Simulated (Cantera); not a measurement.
Ignition delay

Mixture: 10.0 % C2H4, 20.0 % O2, 70.0 % N2, equivalence ratio 1.5, at 7.99 atm, adiabatic and at constant volume. Ignition delay is the time to a rise of 400 K.

Cantera simulation using GRI-Mech 3.0 (53 species, 325 reactions); the numbers are that mechanism's predictions, not measurements. GRI-Mech 3.0 was tuned for natural gas; its chemistry of ethylene as a main component is partial and can be far from experiment.

| T0 (K) | delay (ms) |
|---|---|
| 1273 | 0.152 |
| 1348 | 0.0335 |
| 1423 | 0.0108 |
| 1498 | 0.00537 |
| 1573 | 0.00334 |
| 1648 | 0.00234 |
| 1723 | 0.00175 |

| Property | Value |
|---|---|
| apparent activation energy between 1573 and 1723 K | 97 kJ/mol |
